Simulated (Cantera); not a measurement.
## Reactions in the system H-N-O-V

Standard-state values (1 bar) from the NASA 1993 polynomials, evaluated with Cantera. Values are per mole of reaction as written; species without (g) are pure solids or liquids, kept so even where they would boil at 1 bar. VN, VO: taken at fixed stoichiometry.

2 O3(g) + 3 VN = 3 V + 3 NO2(g)

```tsv
T (K)	ΔH° (kJ)	ΔS° (J/K)	ΔG° (kJ)	log10 K
398	469.2	214.0	384.0	-50.40
548	466.2	207.6	352.4	-33.59
698	462.5	201.6	321.7	-24.08
848	458.8	196.9	291.9	-17.98
998	455.3	193.1	262.6	-13.74
1148	452.0	190.0	233.9	-10.64
1298	448.9	187.4	205.6	-8.27
1448	445.8	185.2	177.6	-6.41
```

VO + NH3(g) = VN + H2(g) + OH(g)

| T (K) | ΔH° (kJ) | ΔS° (J/K) | ΔG° (kJ) | log10 K |
|---|---|---|---|---|
| 398 | 301.4 | 124.2 | 252.0 | -33.07 |
| 548 | 303.2 | 128.1 | 233.0 | -22.21 |
| 698 | 304.3 | 129.9 | 213.7 | -15.99 |
| 848 | 304.8 | 130.5 | 194.1 | -11.96 |
| 998 | 304.8 | 130.5 | 174.5 | -9.13 |
| 1148 | 304.2 | 130.0 | 155.0 | -7.05 |
| 1298 | 303.4 | 129.3 | 135.5 | -5.45 |
| 1448 | 302.2 | 128.4 | 116.2 | -4.19 |
